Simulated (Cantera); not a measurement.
Feed: 1 mol Si, 0.0025 mol O2, 83 mol H2.

Cantera equilibrium calculation (NASA polynomials, part measured and part estimated; ideal gas, pure solids and liquids). Candidate condensed phases: H2O, Si, SiO2; 18 gas species. Mutual solubility and eutectic melting of coexisting phases are not modelled. The tables hold silica as quartz up to 1696 K and as liquid above; real silica turns to tridymite and cristobalite and melts near 1996 K. Rates play no part.

Stable condensed phases, one row left out:

```
T in K \ P in Pa
            0.10     1.5      22     320    4600   68000 1000000
   1748        A       A       B       B       B       B       B
   1698        A       A       B       B       B       B       B
   1648        A       A       B       B       B       B       B
   1598        A       B       B       B       B       B       B
   1548        A       B       B       B       B       B       B
   1498        B       B       B       B       B       B       C
   1448        B       B       B       B       B       B       C
   1398        B       B       B       B       B       B       C
   1348        B       B       B       B       B       C       C
   1248        B       B       B       B       C       C       C
   1198        B       B       B       B       C       C       C
   1148        B       B       B       C       C       C       C
   1098        B       B       B       C       C       C       C
```

A: gas only; B: Si; C: Si + SiO2.

Task: Give the row for 1298 K.

Result: 0.10: Si; 1.5: Si; 22: Si; 320: Si; 4600: Si; 68000: Si + SiO2; 1000000: Si + SiO2.
